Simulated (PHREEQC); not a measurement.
Part of a PHREEQC output (ion-association model, wateq4f.dat) (species under 1e-09 mol/kgw left out):

```
Initial solution 1.

-----------------------------Solution composition------------------------------

	Elements           Molality       Moles

	Cd                4.400e-03   4.400e-03
	Cl                7.203e-01   7.203e-01
	K                 7.100e-01   7.100e-01

----------------------------Description of solution----------------------------

                                       pH  =   2.944      Charge balance
                                       pe  =   4.000
                        Activity of water  =   0.976
                 Ionic strength (mol/kgw)  =   7.135e-01
                       Mass of water (kg)  =   1.000e+00
                 Total alkalinity (eq/kg)  =  -1.500e-03
                       Temperature (°C)  =   5.00
                  Electrical balance (eq)  =   1.777e-15
 Percent error, 100*(Cat-|An|)/(Cat+|An|)  =   0.00
                               Iterations  =  13
                                  Total H  = 1.110139e+02
                                  Total O  = 5.550622e+01

----------------------------Distribution of species----------------------------

                                               Log       Log       Log    mole V
   Species          Molality    Activity  Molality  Activity     Gamma  cm³/mol

   H+              1.500e-03   1.137e-03    -2.824    -2.944    -0.120      0.00
   H2O             5.551e+01   9.757e-01     1.744    -0.011     0.000     18.02
Cd            4.400e-03
   CdCl2           1.936e-03   2.282e-03    -2.713    -2.642     0.071     (0)
   CdCl+           1.747e-03   1.323e-03    -2.758    -2.878    -0.121     (0)
   CdCl3-          6.160e-04   4.667e-04    -3.210    -3.331    -0.121     (0)
   Cd+2            1.009e-04   3.326e-05    -3.996    -4.478    -0.482     (0)
Cl            7.203e-01
   Cl-             7.128e-01   4.476e-01    -0.147    -0.349    -0.202     (0)
   CdCl2           1.936e-03   2.282e-03    -2.713    -2.642     0.071     (0)
   CdCl+           1.747e-03   1.323e-03    -2.758    -2.878    -0.121     (0)
   CdCl3-          6.160e-04   4.667e-04    -3.210    -3.331    -0.121     (0)
K             7.100e-01
   K+              7.100e-01   4.458e-01    -0.149    -0.351    -0.202     (0)

------------------------------Saturation indices-------------------------------

  Phase               SI** log IAP   log K(278 K,   1 atm)

  Cd(gamma)       -27.02    -12.48   14.55  Cd
  Cd(OH)2         -12.26      1.39   13.65  Cd(OH)2
  Cd(OH)2(a)      -13.44      1.39   14.82  Cd(OH)2
  CdCl2            -4.73     -5.18   -0.44  CdCl2
  CdCl2:2.5H2O     -3.17     -5.20   -2.03  CdCl2:2.5H2O
  CdCl2:H2O        -3.57     -5.19   -1.61  CdCl2:H2O
  CdMetal         -26.92    -12.48   14.44  Cd
  CdOHCl           -5.80     -1.89    3.91  CdOHCl
  H2(g)           -13.89    -16.95   -3.06  H2
  H2O(g)           -2.08     -0.01    2.06  H2O
  Monteponite     -13.68      1.40   15.07  CdO
  O2(g)           -62.71    -65.43   -2.71  O2

**For a gas, SI = log10(fugacity). Fugacity = pressure * phi / 1 atm.
  For ideal gases, phi = 1.
```

### Question
What share of the Cd does its main species hold, and what mean charge does dissolved Cd carry?

### Answer
CdCl2 holds 44 % of the Cd; over all its species the charge per Cd is 0.30.

This is a speciation only: nothing precipitates in the calculation. Ionic strength above about 0.7 mol/kgw puts this run outside the model's range. Away from 25 °C the constants follow the database's enthalpies or fits; those with neither stay at their 25 °C values. Rows of some solids may be left out of the saturation table. The pe isn't typed and stays at its default of 4, so the indices of metals, sulfur and redox gases mean little. Solids whose constants lack an enthalpy keep their 25 °C log K in the table.
